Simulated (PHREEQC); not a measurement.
Part of a PHREEQC output (ion-association model, wateq4f.dat) (species under 1e-09 mol/kgw left out):

```
Initial solution 1.

-----------------------------Solution composition------------------------------

	Elements           Molality       Moles

	F                 3.098e-02   3.098e-02
	N(-3)             8.800e-03   8.800e-03
	Si                9.300e-04   9.300e-04

----------------------------Description of solution----------------------------

                                       pH  =   2.849      Charge balance
                                       pe  =   4.000
                        Activity of water  =   0.999
                 Ionic strength (mol/kgw)  =   1.129e-02
                       Mass of water (kg)  =   1.000e+00
                 Total alkalinity (eq/kg)  =  -2.218e-02
                       Temperature (°C)  =  25.00
                  Electrical balance (eq)  =  -1.535e-13
 Percent error, 100*(Cat-|An|)/(Cat+|An|)  =  -0.00
                               Iterations  =   9
                                  Total H  = 1.110661e+02
                                  Total O  = 5.550622e+01

----------------------------Distribution of species----------------------------

                                               Log       Log       Log    mole V
   Species          Molality    Activity  Molality  Activity     Gamma  cm³/mol

   H+              1.558e-03   1.417e-03    -2.807    -2.849    -0.041      0.00
   H2O             5.551e+01   9.994e-01     1.744    -0.000     0.000     18.07
F             3.098e-02
   HF              1.522e-02   1.526e-02    -1.818    -1.816     0.001     (0)
   F-              8.028e-03   7.183e-03    -2.095    -2.144    -0.048     (0)
   SiF6-2          9.300e-04   6.080e-04    -3.032    -3.216    -0.185     (0)
   H2F2            6.054e-04   6.069e-04    -3.218    -3.217     0.001     (0)
   HF2-            4.701e-04   4.206e-04    -3.328    -3.376    -0.048     (0)
N(-3)         8.800e-03
   NH4+            8.800e-03   7.893e-03    -2.056    -2.103    -0.047     (0)
   NH3             3.175e-09   3.175e-09    -8.498    -8.498     0.000     (0)
Si            9.300e-04
   SiF6-2          9.300e-04   6.080e-04    -3.032    -3.216    -0.185     (0)

------------------------------Saturation indices-------------------------------

  Phase               SI** log IAP   log K(298 K,   1 atm)

  Chalcedony       -5.59     -9.14   -3.55  SiO2
  Cristobalite     -5.55     -9.14   -3.59  SiO2
  H2(g)           -13.70    -16.85   -3.15  H2
  H2O(g)           -1.51     -0.00    1.51  H2O
  NH3(g)          -10.27     -8.50    1.77  NH3
  O2(g)           -55.79    -58.69   -2.89  O2
  Quartz           -5.16     -9.14   -3.98  SiO2
  Silicagel        -6.12     -9.14   -3.02  SiO2
  SiO2(a)          -6.43     -9.14   -2.71  SiO2

**For a gas, SI = log10(fugacity). Fugacity = pressure * phi / 1 atm.
  For ideal gases, phi = 1.
```

### Question
What share of the F does its main species hold, and what mean charge does dissolved F carry?

### Answer
HF holds 49 % of the F; over all its species the charge per F is -0.33.

This is a speciation only: nothing precipitates in the calculation. SiF6-2 is the database's only silicon fluoride. Rows of some solids may be left out of the saturation table. The pe isn't typed and stays at its default of 4, so the indices of metals, sulfur and redox gases mean little.
